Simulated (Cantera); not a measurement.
Standard-state values (1 bar) from the NASA 1993 polynomials, evaluated with Cantera. Values are per mole of reaction as written; species without (g) are pure solids or liquids, kept so even where they would boil at 1 bar. TiO: taken at fixed stoichiometry.

Question: Between 425 and 525 K, where is each reaction favourable under standard conditions?
- O₂(g) + 6 TiCl₂ ⇌ 4 TiCl₃(g) + 2 TiO
- 2 TiO₂ + 3 Cl₂(g) ⇌ 2 TiCl₃ + 4 O(g)
- 3 Ti₃O₅ + 2 TiCl₂ ⇌ 5 Ti₂O₃ + TiCl₄(g)

Answer: 
- O₂(g) + 6 TiCl₂ ⇌ 4 TiCl₃(g) + 2 TiO: ΔG° is -406 kJ at 425 K and -464 kJ at 525 K; it stays negative (K > 1). ΔH° is -165 kJ and ΔS° 569 J/K at 525 K.
- 2 TiO₂ + 3 Cl₂(g) ⇌ 2 TiCl₃ + 4 O(g): ΔG° is 1376 kJ at 425 K and 1358 kJ at 525 K; it stays positive (K < 1). ΔH° is 1455 kJ and ΔS° 184 J/K at 525 K.
- 3 Ti₃O₅ + 2 TiCl₂ ⇌ 5 Ti₂O₃ + TiCl₄(g): ΔG° is -34 kJ at 425 K and -46 kJ at 525 K; it stays negative (K > 1). ΔH° is 10 kJ and ΔS° 107 J/K at 525 K.
